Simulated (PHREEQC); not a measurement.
A made-up water analysis in mg/L, 20 °C, pH 3.28, pe 10.1: Na 46.8; K 2.45e-06; Ca 22.3; Mg 25.3; Cl 35.2; S(6) as SO4 246; Ba 0.893; O(0) (dissolved oxygen) 0.238.

Valence states are taken as typed.

Model: ion-association model, phreeqc.dat, run in PHREEQC.

Precipitation was switched off in this run.

### Question
What ionic strength, specific conductance, charge-balance error does the model give?

### Answer
ionic strength 0.00892 mol/kgw; specific conductance 706 µS/cm; charge-balance error -2.1 %.

### Question
In which forms is Ba present?

### Answer
Ba+2 66 %, BaSO4 34 % of the Ba.

Saturation is exceeded, for instance for Barite; the values hold only as long as no solid forms.
